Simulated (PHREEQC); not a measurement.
## Polishing slurry liquid

Consider water at 20 °C with 8.9 mmol/kgw TMAH and 0.36 mmol/kgw CuSO4. Closed to the air; pH follows from the charge balance.

Equilibrium calculation in PHREEQC: ion-association model, wateq4f.dat.

Task: Give the saturation index SI = log(IAP/K) of Tenorite (CuO), Brochantite (Cu4(OH)6SO4), Cu(OH)2 (Cu(OH)2), Antlerite (Cu3(OH)4SO4), before anything precipitates. Which could form?

Result: Tenorite +2.39; Brochantite -2.23; Cu(OH)2 +1.37; Antlerite -5.38. Supersaturated: Tenorite, Cu(OH)2. (pH 12.04.)

(CH3)4N+ isn't in the database: it is added as a free cation with an ion size of 4 Å. The database's constant for dissolved Cu(OH)2 is higher than later reviews accept.
